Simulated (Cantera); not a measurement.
Charge: 1 mol CH3OH, 0.022 mol NH3, 1.7 mol H2, at 2025 K and 2.50 bar.

These are equilibrium values from Cantera (NASA tables, ideal gas, pure condensed phases), not measurements of a reactor. Candidate condensed phases: C, C6H6, C7H8, C8H18, H2O; 136 gas species. Kinetics and transport are ignored.

### Question
What is the equilibrium state?

### Answer
- x(H2) = 0.786
- x(CO) = 0.210
- x(N2) = 0.00226
- x(H) = 0.00108
- x(H2O) = 0.000258
- x(HCN) = 0.000117
- x(CH4) = 0.000105
- x(C2H2 (acetylene)) = 2.06e-5
- x(CO2) = 1.48e-5
- gas amount = 4.745 mol
- log10 activity of C(graphite) (absent) = -0.77
